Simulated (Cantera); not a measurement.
An isothermal, constant-pressure homogeneous reactor starts with C2H6 : O2 : N2 = 0.0022 : 0.0029 : 1 (molar parts), at 1223 K and 1.01 bar.

Model: GRI-Mech 3.0 (53 species, 325 reactions), integrated in Cantera.

Problem. Predict: x(C2H6) at 10.0 s; x(O2) at 10.0 s; x(H2O) at 10.0 s; x(HCN) at 10.0 s.

Solution. 
```
Item                                                 Result
-----------------  ----------------------------------------
x(C2H6) at 10.0 s    9.70e-8 (gas-phase equilibrium <1e-12)
x(O2) at 10.0 s      4.38e-6 (gas-phase equilibrium <1e-12)
x(H2O) at 10.0 s   0.00235 (gas-phase equilibrium 0.000937)
x(HCN) at 10.0 s    1.00e-7 (gas-phase equilibrium 5.05e-9)
```
